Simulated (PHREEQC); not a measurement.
PHREEQC input (ion-association model, wateq4f.dat):

```
SOLUTION 1
  temp 25
  units mol/kgw
  pH 7 charge
  I 0.15
  Na 0.15
  Cl 0.0072
  Sr 0.0002
  Mg 0.0034
END
```

Output (species under 1e-12 mol/kgw left out):

```
Initial solution 1.

-----------------------------Solution composition------------------------------

	Elements           Molality       Moles

	Cl                7.200e-03   7.200e-03
	I                 1.500e-01   1.500e-01
	Mg                3.400e-03   3.400e-03
	Na                1.500e-01   1.500e-01
	Sr                2.000e-04   2.000e-04

----------------------------Description of solution----------------------------

                                       pH  =   6.902      Charge balance
                                       pe  =   4.000
                        Activity of water  =   0.995
                 Ionic strength (mol/kgw)  =   1.608e-01
                       Mass of water (kg)  =   1.000e+00
                 Total alkalinity (eq/kg)  =  -1.323e-17
                       Temperature (°C)  =  25.00
                  Electrical balance (eq)  =   1.391e-16
 Percent error, 100*(Cat-|An|)/(Cat+|An|)  =   0.00
                               Iterations  =   4
                                  Total H  = 1.110124e+02
                                  Total O  = 5.550622e+01

----------------------------Distribution of species----------------------------

                                               Log       Log       Log    mole V
   Species          Molality    Activity  Molality  Activity     Gamma  cm³/mol

   H+              1.554e-07   1.253e-07    -6.809    -6.902    -0.094      0.00
   OH-             1.097e-07   7.949e-08    -6.960    -7.100    -0.140     (0)
   H2O             5.551e+01   9.947e-01     1.744    -0.002     0.000     18.07
Cl            7.200e-03
   Cl-             7.200e-03   5.245e-03    -2.143    -2.280    -0.138     (0)
I             1.500e-01
   I-              1.500e-01   1.134e-01    -0.824    -0.945    -0.121     (0)
Mg            3.400e-03
   Mg+2            3.400e-03   1.228e-03    -2.469    -2.911    -0.442     (0)
   MgOH+           4.563e-08   3.541e-08    -7.341    -7.451    -0.110     (0)
Na            1.500e-01
   Na+             1.500e-01   1.133e-01    -0.824    -0.946    -0.122     (0)
Sr            2.000e-04
   Sr+2            2.000e-04   6.874e-05    -3.699    -4.163    -0.464     (0)
   SrOH+           3.719e-11   2.800e-11   -10.430   -10.553    -0.123     (0)

------------------------------Saturation indices-------------------------------

  Phase               SI** log IAP   log K(298 K,   1 atm)

  Brucite          -5.95     10.89   16.84  Mg(OH)2
  H2(g)           -21.80    -24.95   -3.15  H2
  H2O(g)           -1.51     -0.00    1.51  H2O
  Halite           -4.81     -3.23    1.58  NaCl
  O2(g)           -39.58    -42.48   -2.89  O2

**For a gas, SI = log10(fugacity). Fugacity = pressure * phi / 1 atm.
  For ideal gases, phi = 1.
```

No solid was allowed to form. Complexes and solids missing from the database can't appear. Rows of some solids may be left out of the saturation table. The pe isn't typed and stays at its default of 4, so the indices of metals, sulfur and redox gases mean little.
